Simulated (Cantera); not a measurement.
A freely propagating, adiabatic, planar premixed flame of C₂H₆ : O₂ : N₂ = 1 : 3.5 : 13.2 (molar parts), unburnt at 450 K and 5.00 bar; mixture-averaged transport, grid criteria slope 0.08 and curve 0.16, no radiation.

Computed with Cantera and GRI-Mech 3.0 (53 species, 325 reactions). Burning velocities carry a grid error of a few per cent, more on coarse grids.

What does this change do: 1.6 parts H2 added?


```tsv
quantity	before	after
laminar burning velocity	54.7 cm/s	72.8 cm/s
thermal thickness	0.0913 mm	0.0760 mm
peak x(CH₂)	4.68e-5	6.91e-5
peak x(HO₂)	0.000558	0.000501
```
